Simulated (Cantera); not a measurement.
Predominance diagram of V at 1377 °C against the partial pressures of O₂ and N₂ (log10, bar). Source: NASA polynomial tables (part measured, part estimated), evaluated in Cantera. Candidates: V(s), VN(s), VO(s), V₂O₃(s), V₂O₄(s), V₂O₅(l). Only these pure phases compete in this equilibrium. VN, VO: taken at fixed stoichiometry. Not in the tables: V₃O₅ to V₆O₁₃, V₂N.

Q: Which phase is stable at these pairs, and which metal-bearing vapour leads over it? (-1.1, -6.7); (-7.7, 0); (-13.3, -10); (-4.4, -10); (-2.2, -8.3); (-9.9, -9.2); (-11.1, -10)

A: 
| log p(O₂) | log p(N₂) | phase | chief vapour | log p (bar) |
|---|---|---|---|---|
| -1.1 | -6.7 | V₂O₅(l) | VO₂ | -5.6 |
| -7.7 | 0 | V₂O₃(s) | VO₂ | -6.2 |
| -13.3 | -10 | V₂O₃(s) | VO₂ | -7.6 |
| -4.4 | -10 | V₂O₄(s) | VO₂ | -5.6 |
| -2.2 | -8.3 | V₂O₄(s) | VO₂ | -5.6 |
| -9.9 | -9.2 | V₂O₃(s) | VO₂ | -6.7 |
| -11.1 | -10 | V₂O₃(s) | VO₂ | -7.0 |
